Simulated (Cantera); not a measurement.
Charge: 1 mol Ti(NMe₂)₄, 1.4 mol NH₃, 5.5 mol H₂, equilibrated at 1400 Pa.

These are equilibrium values from Cantera (NASA tables, ideal gas, pure condensed phases), not measurements of a reactor. Candidate condensed phases: C, C₆H₆, C₇H₈, C₈H₁₈, Ti, TiC, TiN; 93 gas species. The feed counts by its element totals alone. TiN, TiC: taken at fixed stoichiometry. Condensed phases not in the tables: solid solutions among these carbides, nitrides and lower oxides. Kinetics and transport are ignored.

x: gas mole fraction; n: condensed amount in mol.

```
T (°C)   x H₂   x N₂       x H     x HCN  x C₂H₂ (acetylene)     x HNC  x CH₄  n C(graphite)  n TiN(s)  n TiC(s)
------  -----  -----  --------  --------  ------------------  --------  -----  -------------  --------  --------
800     0.899  0.101   1.12e-7   4.64e-6             6.45e-9   1.13e-8      ?           7.99      1.00         0
900     0.899  0.101   9.45e-7   1.65e-5             5.51e-8   7.17e-8      ?           7.99      1.00         0
1000    0.899  0.101   5.71e-6   4.81e-5             3.34e-7   3.41e-7      ?           8.00      1.00         0
1100    0.899  0.101   2.67e-5  0.000120             1.55e-6   1.29e-6      ?           8.00      1.00         0
1200    0.879  0.121  0.000100  0.000284             5.72e-6   4.38e-6      ?           6.99         0      1.00
1300    0.878  0.121  0.000322  0.000562             1.81e-5   1.19e-5      ?           6.99         0      1.00
1400    0.877  0.120  0.000902   0.00102             5.00e-5   2.86e-5      ?           6.97         0      1.00
1500    0.876  0.120   0.00225   0.00174            0.000123   6.21e-5      ?           6.95         0      1.00
1600    0.872  0.119   0.00509   0.00279            0.000272  0.000124      ?           6.92         0      1.00
1700    0.866  0.118    0.0106   0.00424            0.000555  0.000229      ?           6.87         0     1.000
1800    0.855  0.117    0.0206   0.00614             0.00105  0.000397      ?           6.81         0     1.000
1900    0.837  0.114    0.0373   0.00853             0.00185  0.000647      ?           6.71         0     1.000
2000    0.810  0.111    0.0639    0.0114             0.00305  0.000997      ?           6.57         0     1.000
```

Question: What belongs in the gaps?

Answer: 
- 800, x CH₄: 0.000519
- 900, x CH₄: 0.000220
- 1000, x CH₄: 0.000106
- 1100, x CH₄: 5.70e-5
- 1200, x CH₄: 3.17e-5
- 1300, x CH₄: 1.98e-5
- 1400, x CH₄: 1.31e-5
- 1500, x CH₄: 9.05e-6
- 1600, x CH₄: 6.50e-6
- 1700, x CH₄: 4.79e-6
- 1800, x CH₄: 3.61e-6
- 1900, x CH₄: 2.74e-6
- 2000, x CH₄: 2.07e-6
